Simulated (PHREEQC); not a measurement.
Predominance of Mn at 25 °C: total Mn 0.0003 mol/kgw, in an inert sodium salt; pH is set by adding NaOH or an inert acid, and the ionic strength runs from 0.0027 to 0.53 mol/kgw over the map. No CO2 enters from the air. The second axis is log10 of total C(4) in mol/kgw; Mn is present as Mn(2), closed to oxygen. The run lets Rhodochrosite, Pyrochroite precipitate or redissolve, and no other solid.  Each point names the form that holds most of the Mn.

All values are PHREEQC results (ion-association model, wateq4f.dat), not measurements.

```
log total C(4) | pH from 4 to 13 in steps of 0.56
    -1 | aaabbbbbbbbbbbbcc
 -1.42 | aaabbbbbbbbbbbbcc
 -1.83 | aaaabbbbbbbbbbbcc
 -2.25 | aaaabbbbbbbbbbccc
 -2.67 | aaaaabbbbbbbbbccc
 -3.08 | aaaaabbbbbbbbbccc
  -3.5 | aaaaaabbbbbbbcccc
 -3.92 | aaaaaaaaaabcccccc
 -4.33 | aaaaaaaaaaccccccc
 -4.75 | aaaaaaaaaaccccccc
 -5.17 | aaaaaaaaaaccccccc
 -5.58 | aaaaaaaaaaccccccc
    -6 | aaaaaaaaaaccccccc
```

Key: a = Mn+2, b = Rhodochrosite (solid), c = Pyrochroite (solid).

Phases and species missing from the database can't appear, and slow reactions may keep a real system off this map.
